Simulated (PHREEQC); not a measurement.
PHREEQC input (ion-association model, phreeqc.dat):

```
SOLUTION 1
  temp 25
  pressure 300
  units mol/kgw
  pH 7 charge
  Cl 0.059
  S(6) 0.15
  Fe(2) 0.15
END
```

Output (species under 1e-10 mol/kgw left out):

```
Initial solution 1.

-----------------------------Solution composition------------------------------

	Elements           Molality       Moles

	Cl                5.900e-02   5.900e-02
	Fe(2)             1.500e-01   1.500e-01
	S(6)              1.500e-01   1.500e-01

----------------------------Description of solution----------------------------

                                       pH  =   1.759      Charge balance
                                       pe  =   4.000
    Specific Conductance (µS/cm,  25°C)  = 21240
                        Density (g/cm³)  =   1.03301
                               Volume (L)  =   0.99219
                        Activity of water  =   0.995
                 Ionic strength (mol/kgw)  =   3.699e-01
                       Mass of water (kg)  =   1.000e+00
                 Total alkalinity (eq/kg)  =  -5.900e-02
                       Temperature (°C)  =  25.00
                           Pressure (atm)  = 300.00
                  Electrical balance (eq)  =   1.515e-14
 Percent error, 100*(Cat-|An|)/(Cat+|An|)  =   0.00
                               Iterations  =   9
                                  Total H  = 1.110714e+02
                                  Total O  = 5.610622e+01

----------------------------Distribution of species----------------------------

                                               Log       Log       Log    mole V
   Species          Molality    Activity  Molality  Activity     Gamma  cm³/mol

   H+              2.240e-02   1.742e-02    -1.650    -1.759    -0.109      0.00
   H2O             5.551e+01   9.945e-01     1.744    -0.002     0.000     17.83
Cl            5.900e-02
   Cl-             5.719e-02   3.858e-02    -1.243    -1.414    -0.171     18.74
   FeCl+           1.811e-03   1.329e-03    -2.742    -2.876    -0.134     (0)
Fe(2)         1.500e-01
   Fe+2            8.999e-02   2.499e-02    -1.046    -1.602    -0.556    -18.84
   FeSO4           4.793e-02   5.219e-02    -1.319    -1.282     0.037     18.97
   FeHSO4+         1.027e-02   7.534e-03    -1.989    -2.123    -0.134     (0)
   FeCl+           1.811e-03   1.329e-03    -2.742    -2.876    -0.134     (0)
   FeOH+           6.340e-10   4.457e-10    -9.198    -9.351    -0.153     (0)
S(6)          1.500e-01
   SO4-2           6.547e-02   1.546e-02    -1.184    -1.811    -0.627     15.31
   FeSO4           4.793e-02   5.219e-02    -1.319    -1.282     0.037     18.97
   HSO4-           2.633e-02   1.933e-02    -1.580    -1.714    -0.134     40.16
   FeHSO4+         1.027e-02   7.534e-03    -1.989    -2.123    -0.134     (0)

------------------------------Saturation indices-------------------------------

  Phase               SI** log IAP   log K(298 K, 300 atm)

  H2(g)           -11.57    -14.82   -3.25  H2
  H2O(g)           -1.41     -0.00    1.41  H2O
  Melanterite      -0.58     -3.43   -2.85  FeSO4:7H2O
  O2(g)           -59.97    -63.02   -3.05  O2

**For a gas, SI = log10(fugacity). Fugacity = pressure * phi / 1 atm.
  For ideal gases, phi = 1.
```

This is a speciation only: nothing precipitates in the calculation. Species that the database lacks are ignored. Under pressure, the constants of complexes without a molar volume in the database are unreliable. Rows of some solids may be left out of the saturation table. The pe isn't typed and stays at its default of 4, so the indices of metals, sulfur and redox gases mean little. The printed conductance leaves out ions that have no diffusion coefficient in the database. Solids without a molar volume get a wrong pressure term in the table.
